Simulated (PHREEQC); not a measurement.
Predominance of Mn at 25 °C: total Mn 0.003 mol/kgw, in an inert sodium salt; pH is set by adding NaOH or an inert acid, and the ionic strength runs from 0.016 to 0.55 mol/kgw over the map. No CO2 enters from the air. The second axis is log10 of total C(4) in mol/kgw; Mn is present as Mn(2), closed to oxygen. Solids allowed: Rhodochrosite, Pyrochroite. Others were left out.  Each point names the form that holds most of the Mn.

Computed with PHREEQC (ion-association model, wateq4f.dat).

```
log total C(4) | pH from 4 to 13 in steps of 0.75
    -1 | aacccccccccbb
  -1.5 | aacccccccccbb
    -2 | aacccccccccbb
  -2.5 | aaaccccccccbb
    -3 | aaaaaaabbbbbb
  -3.5 | aaaaaaabbbbbb
    -4 | aaaaaaabbbbbb
  -4.5 | aaaaaaabbbbbb
    -5 | aaaaaaabbbbbb
  -5.5 | aaaaaaabbbbbb
    -6 | aaaaaaabbbbbb
  -6.5 | aaaaaaabbbbbb
    -7 | aaaaaaabbbbbb
```

Key: a = Mn+2, b = Pyrochroite (solid), c = Rhodochrosite (solid).

Phases and species missing from the database can't appear, and slow reactions may keep a real system off this map.
